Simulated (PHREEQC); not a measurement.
Acid mine or pickling water: speciation

A made-up water analysis in mmol/kgw, 85 °C, pH 2.01, pe 8.7: Na 2.44; K 0.000338; Ca 2.69; Mg 1.16; Cl 3.47; S(6) 14.1; Mn(2) 0.00452.

Cl is adjusted to close the charge balance.
Valence states are taken as typed.

Computed with PHREEQC (ion-association model, wateq4f.dat).

Task: Give the saturation index SI = log(IAP/K) of Epsomite (MgSO4:7H2O), Gypsum (CaSO4:2H2O), before anything precipitates. Which could form?

Result: Epsomite -4.43; Gypsum -0.97. All of them are undersaturated. (pH 2.01.)

At this temperature some constants are extrapolated from 25 °C, and those without enthalpy data are left unchanged.
